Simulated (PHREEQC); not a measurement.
A solution holds 3.3 mmol/kgw Na2SiF6, at 35 °C. Closed to the air; pH follows from the charge balance.

The numbers come from PHREEQC with the ion-association model, wateq4f.dat.

Problem. Give the saturation index SI = log(IAP/K) of SiO2(a) (SiO2), Chalcedony (SiO2), Quartz (SiO2), before anything precipitates. Which could form?

Solution. SiO2(a) -0.55; Chalcedony +0.26; Quartz +0.66. Supersaturated: Chalcedony, Quartz. (pH 3.21.)

SiF6-2 is the database's only silicon fluoride.
